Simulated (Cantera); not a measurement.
A perfectly stirred reactor is fed with C2H4 : O2 : N2 = 0.0025 : 0.0022 : 1 (molar parts), equivalence ratio 3.4, at 400000 Pa; it is held at 1348 K, and followed from long to short residence time.

Computed with Cantera and GRI-Mech 3.0 (53 species, 325 reactions). GRI-Mech 3.0 was tuned for natural gas; its chemistry of ethylene as a main component is partial and can be far from experiment.

Q: Predict: x(C2H4) at τ = 0.860 s; x(O2) at τ = 0.860 s; x(NO) at τ = 0.860 s; x(H2) at τ = 0.860 s; x(CH4) at τ = 0.860 s; x(C2H4) at τ = 17.0 ms; x(O2) at τ = 17.0 ms; x(NO) at τ = 17.0 ms; x(H2) at τ = 17.0 ms; x(CH4) at τ = 17.0 ms.

A: 
```json
{
 "x(C2H4) at τ = 0.860 s": "0.000103",
 "x(O2) at τ = 0.860 s": "0.000117",
 "x(NO) at τ = 0.860 s": "9.58e-9",
 "x(H2) at τ = 0.860 s": "0.00171",
 "x(CH4) at τ = 0.860 s": "0.000191",
 "x(C2H4) at τ = 17.0 ms": "0.000479",
 "x(O2) at τ = 17.0 ms": "0.000512",
 "x(NO) at τ = 17.0 ms": "6.62e-8",
 "x(H2) at τ = 17.0 ms": "0.00150",
 "x(CH4) at τ = 17.0 ms": "0.000158"
}
```
